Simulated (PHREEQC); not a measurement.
PHREEQC input (Pitzer model, pitzer.dat):

```
SOLUTION 1
  temp 20
  units mol/kgw
  pH 7 charge
  Cl 5
  Mg 2.5
  S(6) 3.2
END
```

Output:

```
Initial solution 1.

-----------------------------Solution composition------------------------------

	Elements           Molality       Moles

	Cl                5.000e+00   5.000e+00
	Mg                2.500e+00   2.500e+00
	S(6)              3.200e+00   3.200e+00

----------------------------Description of solution----------------------------

                                       pH  =  -2.554      Charge balance
                                       pe  =   4.000
    Specific Conductance (µS/cm,  20°C)  = 334100
                        Density (g/cm³)  =   1.29594
                               Volume (L)  =   1.19750
                        Activity of water  =   0.509
                 Ionic strength (mol/kgw)  =   1.135e+01
                       Mass of water (kg)  =   1.000e+00
                 Total alkalinity (eq/kg)  =  -6.400e+00
                       Temperature (°C)  =  20.00
                  Electrical balance (eq)  =   1.652e-11
 Percent error, 100*(Cat-|An|)/(Cat+|An|)  =   0.00
                               Iterations  =  30
                         Gamma iterations  =   8
                      Osmotic coefficient  =   2.63511
                         Density of water  =   0.99820
                                  Total H  = 1.174124e+02
                                  Total O  = 6.830622e+01

----------------------------Distribution of species----------------------------

                                                    MacInnes  MacInnes
                                MacInnes       Log       Log       Log    mole V
   Species          Molality    Activity  Molality  Activity     Gamma  cm³/mol

   H+              3.527e+00   3.584e+02     0.547     2.554     2.007      0.00
   OH-             7.827e-16   9.721e-18   -15.106   -17.012    -1.906     11.06
   H2O             5.551e+01   5.089e-01     1.744    -0.293     0.000     18.05
Cl            5.000e+00
   Cl-             5.000e+00   3.832e+00     0.699     0.583    -0.116     20.67
Mg            2.500e+00
   Mg+2            2.500e+00   1.000e+03     0.398     3.482     3.084    -15.45
   MgOH+           1.742e-12   4.293e-12   -11.759   -11.367     0.392     (0)
S(6)          3.200e+00
   HSO4-           2.873e+00   4.622e+00     0.458     0.665     0.207     42.12
   SO4-2           3.274e-01   1.554e-04    -0.485    -3.809    -3.324     30.43

------------------------------Saturation indices-------------------------------

  Phase               SI** log IAP   log K(293 K,   1 atm)

  Bischofite       -1.77      2.89    4.65  MgCl2:6H2O
  Brucite         -19.60    -30.54  -10.94  Mg(OH)2
  Epsomite         -0.49     -2.38   -1.89  MgSO4:7H2O
  H2O(g)           -1.93     -0.29    1.63  H2O
  Hexahydrite      -0.53     -2.09   -1.55  MgSO4:6H2O
  Kieserite        -0.43     -0.62   -0.18  MgSO4:H2O
  Leonhardite      -0.61     -1.50   -0.89  MgSO4:4H2O
  MgCl2_2H2O      -10.92      4.06   14.98  MgCl2:2H2O
  MgCl2_4H2O       -3.60      3.48    7.08  MgCl2:4H2O
  Pentahydrite     -0.51     -1.79   -1.28  MgSO4:5H2O

**For a gas, SI = log10(fugacity). Fugacity = pressure * phi / 1 atm.
  For ideal gases, phi = 1.
```

Precipitation was switched off in this run. Species that the database lacks are ignored. In brines, pH and single-ion activities rest on the MacInnes convention. Rows of some solids may be left out of the saturation table. The pe isn't typed and stays at its default of 4, so the indices of metals, sulfur and redox gases mean little.
